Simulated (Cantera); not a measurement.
Input (Python, Cantera) and output of one run.

```python
import numpy as np
import cantera as ct

gas_names = """
    C CN CO CO2 C2 CCN CNC C2N2 C2O C3 C3O2 C4 C4N2 C5 N NCO NO NO2 NO3 N2 N2O O O2 O3 Si SiC SiC2 SiN
    SiO SiO2 Si2 Si2C Si2N Si3
""".split()
cond_names = """
    C(gr) Si(cr) Si(L) SiC(b) SiO2(Lqz) SiO2(hqz) SiO2(L) Si2N2O(s) Si3N4(a)
""".split()


# ... load() reads the species with a 1 bar reference pressure and builds the phases ...
atoms = {
    'SiC': {'Si': 1, 'C': 1},
    'CO2': {'C': 1, 'O': 2},
    'N2': {'N': 2},
}
top_T = {'C(gr)': 4500, 'SiC(b)': 3050, 'Si2N2O(s)': 2100, 'Si3N4(a)': 2400}  # K; cautious upper limits of use, not melting points


# ... equilibrate(T, P, feed) seeds the gas with the atoms and calls Mixture.equilibrate('TP', solver="vcs", rtol=1e-11, max_steps=5000) ...
results = []
feed = {'SiC': 1, 'CO2': 0.53, 'N2': 1.9}  # mol
T = 973.15  # K
P = 810  # Pa
mix = equilibrate(T, P, feed)
results.append((T, P, feed, dict(zip(mix.species_names, mix.species_moles))))
x = sorted(zip(gas.X, gas.species_names), reverse=True)
print(f"T = {T:g} K  P = {P:g} Pa  gas = {mix.phase_moles(0):.4g} mol")
print("   x: " + "  ".join(f"{s} {v:.3e}" for v, s in x if v > 0.0001))
print("   condensed (mol): " + ("  ".join(f"{mix.phase(i).name} {mix.phase_moles(i):.4g}"
      for i in range(1, mix.n_phases) if mix.phase_moles(i) > 1e-12) or "none"))
```

Output:

```
T = 973.15 K  P = 810 Pa  gas = 1.592 mol
   x: N2 9.948e-01  CO 5.192e-03
   condensed (mol): C(gr) 1.522  SiO2(hqz) 0.3678  Si2N2O(s) 0.3161
```

These are equilibrium values from Cantera (NASA tables, ideal gas, pure condensed phases), not measurements of a reactor. N2 is the only nitrogen source here; it is nearly inert below about 1500 K, so the nitride shown seldom forms there in practice.
